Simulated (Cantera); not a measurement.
An isothermal, constant-pressure homogeneous reactor starts with 0.338 % C2H4, 0.229 % O2, 99.4 % N2, equivalence ratio 4.4, at 1400 K and 240000 Pa.

Detailed kinetics in Cantera: GRI-Mech 3.0 (53 species, 325 reactions). GRI-Mech 3.0 was tuned for natural gas; its chemistry of ethylene as a main component is partial and can be far from experiment. GRI-Mech 3.0 stops at C3 and has no aromatics, soot or wall deposition, so with more carbon than oxygen in the feed, carbon stays in small species such as C2H2 where larger ones or solid carbon would form.

x: mole fraction; the columns are a selection and need not sum to one.

```
t (s)       x C2H4      x O2     x CH2CO      x OH     x CO2    x HCN
--------  --------  --------  ----------  --------  --------  -------
3.00e-6    0.00338   0.00229    3.44e-12  1.01e-12    <1e-12   <1e-12
1.23e-5    0.00338   0.00229    4.96e-11  1.39e-11    <1e-12   <1e-12
5.07e-5    0.00338   0.00229  (withheld)  1.72e-10    <1e-12   <1e-12
0.000209   0.00338   0.00229  (withheld)   5.10e-8  4.07e-10   <1e-12
0.000857   0.00137   0.00124  (withheld)   2.43e-6   6.79e-5  8.19e-7
0.00352   0.000414  0.000522  (withheld)   3.54e-7  0.000143  1.44e-6
0.0145    0.000107  0.000210  (withheld)   6.39e-8  0.000180  1.62e-6
0.0596     2.77e-5   7.04e-5  (withheld)   1.49e-8  0.000203  1.67e-6
0.245      1.25e-5   1.72e-5  (withheld)   4.36e-9  0.000222  1.69e-6
1.01       1.04e-5   1.91e-6  (withheld)   1.99e-9  0.000245  1.69e-6
4.14       1.05e-5   3.23e-9  (withheld)   1.67e-9  0.000297  1.69e-6
17.0       1.10e-5    <1e-12  (withheld)   1.47e-9  0.000398  1.69e-6
70.0       1.16e-5    <1e-12  (withheld)   1.21e-9  0.000405  1.66e-6
```

### Question
Some entries are withheld; supply them.

### Answer

- 5.07e-5, x CH2CO: 1.19e-9
- 0.000209, x CH2CO: 5.05e-7
- 0.000857, x CH2CO: 9.27e-5
- 0.00352, x CH2CO: 2.66e-5
- 0.0145, x CH2CO: 1.14e-5
- 0.0596, x CH2CO: 4.26e-6
- 0.245, x CH2CO: 8.40e-7
- 1.01, x CH2CO: 1.36e-7
- 4.14, x CH2CO: 7.60e-8
- 17.0, x CH2CO: 6.55e-8
- 70.0, x CH2CO: 5.13e-8
